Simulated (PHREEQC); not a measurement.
PHREEQC input (ion-association model, wateq4f.dat):

```
SOLUTION 1
  temp 20
  units mol/kgw
  pH 7 charge
  S(6) 0.2158
  Al 0.0172
END
```

Output (species under 1e-10 mol/kgw left out):

```
Initial solution 1.

-----------------------------Solution composition------------------------------

	Elements           Molality       Moles

	Al                1.720e-02   1.720e-02
	S(6)              2.158e-01   2.158e-01

----------------------------Description of solution----------------------------

                                       pH  =   0.778      Charge balance
                                       pe  =   4.000
                        Activity of water  =   0.993
                 Ionic strength (mol/kgw)  =   2.723e-01
                       Mass of water (kg)  =   1.000e+00
                 Total alkalinity (eq/kg)  =  -3.800e-01
                       Temperature (°C)  =  20.00
                  Electrical balance (eq)  =   1.005e-12
 Percent error, 100*(Cat-|An|)/(Cat+|An|)  =   0.00
                               Iterations  =  13
                                  Total H  = 1.113924e+02
                                  Total O  = 5.636942e+01

----------------------------Distribution of species----------------------------

                                               Log       Log       Log    mole V
   Species          Molality    Activity  Molality  Activity     Gamma  cm³/mol

   H+              2.120e-01   1.669e-01    -0.674    -0.778    -0.104      0.00
   H2O             5.551e+01   9.927e-01     1.744    -0.003     0.000     18.05
Al            1.720e-02
   AlSO4+          1.118e-02   7.927e-03    -1.952    -2.101    -0.149     (0)
   Al+3            2.830e-03   3.284e-04    -2.548    -3.484    -0.936     (0)
   Al(SO4)2-       2.814e-03   1.996e-03    -2.551    -2.700    -0.149     (0)
   AlHSO4+2        3.801e-04   1.126e-04    -3.420    -3.948    -0.528     (0)
   AlOH+2          4.942e-08   1.397e-08    -7.306    -7.855    -0.549     (0)
S(6)          2.158e-01
   HSO4-           1.676e-01   1.189e-01    -0.776    -0.925    -0.149     (0)
   SO4-2           3.100e-02   8.154e-03    -1.509    -2.089    -0.580     (0)
   AlSO4+          1.118e-02   7.927e-03    -1.952    -2.101    -0.149     (0)
   Al(SO4)2-       2.814e-03   1.996e-03    -2.551    -2.700    -0.149     (0)
   AlHSO4+2        3.801e-04   1.126e-04    -3.420    -3.948    -0.528     (0)

------------------------------Saturation indices-------------------------------

  Phase               SI** log IAP   log K(293 K,   1 atm)

  Al(OH)3(a)      -12.29     -1.16   11.13  Al(OH)3
  Basaluminite    -30.98     -8.28   22.70  Al4(OH)10SO4
  Boehmite        -10.09     -1.16    8.94  AlOOH
  Diaspore         -8.34     -1.16    7.19  AlOOH
  Gibbsite         -9.56     -1.16    8.40  Al(OH)3
  H2(g)            -9.56    -12.68   -3.13  H2
  H2O(g)           -1.64     -0.00    1.64  H2O
  Jurbanite        -1.57     -4.80   -3.23  AlOHSO4
  O2(g)           -65.81    -68.66   -2.85  O2

**For a gas, SI = log10(fugacity). Fugacity = pressure * phi / 1 atm.
  For ideal gases, phi = 1.
```

Precipitation was switched off in this run. Species that the database lacks are ignored. Rows of some solids may be left out of the saturation table. The pe isn't typed and stays at its default of 4, so the indices of metals, sulfur and redox gases mean little.
